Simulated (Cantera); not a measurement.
## Adiabatic ignition

An adiabatic, constant-pressure homogeneous reactor starts with 6.54 % C2H4, 19.6 % O2, 73.9 % N2, at 1175 K and 9.87 atm.

Detailed kinetics in Cantera: GRI-Mech 3.0 (53 species, 325 reactions). GRI-Mech 3.0 was tuned for natural gas; its chemistry of ethylene as a main component is partial and can be far from experiment.

```json
[
 {"t (s)": "3.00e-6", "T (K)": "1175", "x C2H4": "0.0654", "x O2": "0.196", "x NO2": "<1e-12", "x HCN": "<1e-12", "x C2H6": "<1e-12", "x C2H": "<1e-12"},
 {"t (s)": "1.33e-5", "T (K)": "1175", "x C2H4": "0.0654", "x O2": "0.196", "x NO2": "<1e-12", "x HCN": "<1e-12", "x C2H6": "<1e-12", "x C2H": "<1e-12"},
 {"t (s)": "5.91e-5", "T (K)": "1175", "x C2H4": "0.0654", "x O2": "0.196", "x NO2": "<1e-12", "x HCN": "<1e-12", "x C2H6": "<1e-12", "x C2H": "<1e-12"},
 {"t (s)": "0.000262", "T (K)": "1175", "x C2H4": "0.0654", "x O2": "0.196", "x NO2": "<1e-12", "x HCN": "<1e-12", "x C2H6": "<1e-12", "x C2H": "<1e-12"},
 {"t (s)": "0.00116", "T (K)": "1175", "x C2H4": "0.0654", "x O2": "0.196", "x NO2": "<1e-12", "x HCN": "<1e-12", "x C2H6": "2.07e-12", "x C2H": "<1e-12"},
 {"t (s)": "0.00516", "T (K)": "2849", "x C2H4": "<1e-12", "x O2": "0.0155", "x NO2": "5.65e-6", "x HCN": "4.12e-9", "x C2H6": "<1e-12", "x C2H": "<1e-12"},
 {"t (s)": "0.0229", "T (K)": "2849", "x C2H4": "<1e-12", "x O2": "0.0155", "x NO2": "5.65e-6", "x HCN": "4.12e-9", "x C2H6": "<1e-12", "x C2H": "<1e-12"},
 {"t (s)": "0.102", "T (K)": "2849", "x C2H4": "<1e-12", "x O2": "0.0155", "x NO2": "5.65e-6", "x HCN": "4.12e-9", "x C2H6": "<1e-12", "x C2H": "<1e-12"},
 {"t (s)": "0.451", "T (K)": "2849", "x C2H4": "<1e-12", "x O2": "0.0155", "x NO2": "5.65e-6", "x HCN": "4.12e-9", "x C2H6": "<1e-12", "x C2H": "<1e-12"},
 {"t (s)": "2.00", "T (K)": "2849", "x C2H4": "<1e-12", "x O2": "0.0155", "x NO2": "5.65e-6", "x HCN": "4.12e-9", "x C2H6": "<1e-12", "x C2H": "<1e-12"}
]
```
x: mole fraction; the columns are a selection and need not sum to one.

The time of steepest temperature rise is 1.78 ms and the temperature at 2.00 s is 2849 K. The equilibrium temperature is 2849 K and the x(C2H4) at 2.00 s is <1e-12 (gas-phase equilibrium <1e-12). The x(O2) at 2.00 s is 0.0155 (gas-phase equilibrium 0.0155) and the x(NO2) at 2.00 s comes out as 5.65e-6 (gas-phase equilibrium 5.65e-6).
